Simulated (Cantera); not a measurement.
Charge: 1 mol SiC, 0.032 mol CO2, 10 mol N2, held at 0.560 Pa.

Equilibrium computed with Cantera from the NASA thermochemical tables; the gas is ideal and each condensed phase is pure. Candidate condensed phases: C, Si, SiC, SiO2, Si2N2O, Si3N4; 34 gas species. Kinetics and transport are ignored.

Task: Which condensed phases are stable at each of these points (T (°C)): 1077, 1177, 1277, 1377, 1477, 1577, 1677?

Result: 
| T (°C) | condensed phases | Si condensed (%) |
|---|---|---|
| 1077 | SiC(s) | 98.4 |
| 1177 | SiC(s) | 98.4 |
| 1277 | SiC(s) | 98.1 |
| 1377 | SiC(s) | 97.1 |
| 1477 | C(graphite) + SiC(s) | 94.7 |
| 1577 | C(graphite) + SiC(s) | 62.0 |
| 1677 | C(graphite) | 0.0 |

From 1077 °C to 1377 °C the condensed part is SiC(s). From 1477 °C to 1577 °C the condensed part is C(graphite) + SiC(s). At 1677 °C the condensed part is C(graphite).
